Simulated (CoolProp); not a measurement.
The fluid at 293.15 K and 0.198 MPa (stagnation) flows isentropically through a choked orifice. The same conditions are run with several fluids, on thermodynamics alone (safety and materials aside).

Values from CoolProp's reference Helmholtz-energy equation of state of each fluid (CF3OCH3 (HFE-143m): Akasaka 2012; chloromethane (R40): Thol 2014; R410A: Lemmon 2003; R227EA: Lemmon 2016; R115: Lemmon 2016). Blends and air are pseudo-pure fits.

Problem. Rank CF3OCH3 (HFE-143m), chloromethane (R40), R410A, R227EA, R115 by throat to inlet pressure ratio, highest first.

Solution. R227EA (0.598), R115 (0.592), CF3OCH3 (HFE-143m) (0.588), R410A (0.570), chloromethane (R40) (0.551)

```json
[
 {"fluid": "CF3OCH3 (HFE-143m)", "mass flux (kg/(m² s))": "812", "throat temperature (K)": "277.9"},
 {"fluid": "chloromethane (R40)", "mass flux (kg/(m² s))": "606", "throat temperature (K)": "258.2"},
 {"fluid": "R410A", "mass flux (kg/(m² s))": "703", "throat temperature (K)": "269.4"},
 {"fluid": "R227EA", "mass flux (kg/(m² s))": "1050", "throat temperature (K)": "282.9"},
 {"fluid": "R115", "mass flux (kg/(m² s))": "997", "throat temperature (K)": "280.9"}
]
```
